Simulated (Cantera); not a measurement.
An adiabatic, constant-pressure homogeneous reactor starts with CH4 : O2 : N2 = 1 : 1.43 : 5.37 (molar parts), equivalence ratio 1.4, at 1348 K and 16500 Torr. Integrator tolerance rtol = 1e-08.

Model: GRI-Mech 3.0 (53 species, 325 reactions), integrated in Cantera. The pressure lies above the range GRI-Mech 3.0 was tuned for (to about 10 atm).

Problem. What does this change do: N2 5.37 to 15 parts?

Solution. 
```tsv
quantity	before	after
time of steepest temperature rise	0.454 ms	1.32 ms
temperature at 0.200 s	2785 K	2098 K
equilibrium temperature	2785 K	2098 K
x(CH4) at 0.200 s	4.27e-11 (gas-phase equilibrium 4.84e-11)	1.11e-10 (gas-phase equilibrium 1.23e-10)
x(O2) at 0.200 s	0.000200 (gas-phase equilibrium 0.000200)	1.34e-7 (gas-phase equilibrium 1.34e-7)
x(HCO) at 0.200 s	6.82e-7 (gas-phase equilibrium 6.82e-7)	2.46e-8 (gas-phase equilibrium 2.46e-8)
x(NO) at 0.200 s	0.00100 (gas-phase equilibrium 0.00100)	8.26e-6 (gas-phase equilibrium 8.17e-6)
x(CH2O) at 0.200 s	4.00e-8 (gas-phase equilibrium 4.00e-8)	8.81e-9 (gas-phase equilibrium 8.81e-9)
x(H2O2) at 0.200 s	1.45e-7 (gas-phase equilibrium 1.45e-7)	3.59e-10 (gas-phase equilibrium 3.59e-10)
```

Problem. What does this change do: 0.3 parts C2H6 added?

Solution. 
```tsv
quantity	before	after
time of steepest temperature rise	0.454 ms	63.9 µs
temperature at 0.200 s	2785 K	2369 K
equilibrium temperature	2785 K	2369 K
x(CH4) at 0.200 s	4.27e-11 (gas-phase equilibrium 4.84e-11)	2.14e-8 (gas-phase equilibrium 2.39e-8)
x(O2) at 0.200 s	0.000200 (gas-phase equilibrium 0.000200)	1.63e-7 (gas-phase equilibrium 1.63e-7)
x(HCO) at 0.200 s	6.82e-7 (gas-phase equilibrium 6.82e-7)	7.02e-7 (gas-phase equilibrium 7.02e-7)
x(NO) at 0.200 s	0.00100 (gas-phase equilibrium 0.00100)	1.32e-5 (gas-phase equilibrium 1.32e-5)
x(CH2O) at 0.200 s	4.00e-8 (gas-phase equilibrium 4.00e-8)	2.34e-7 (gas-phase equilibrium 2.34e-7)
x(H2O2) at 0.200 s	1.45e-7 (gas-phase equilibrium 1.45e-7)	1.11e-9 (gas-phase equilibrium 1.11e-9)
```
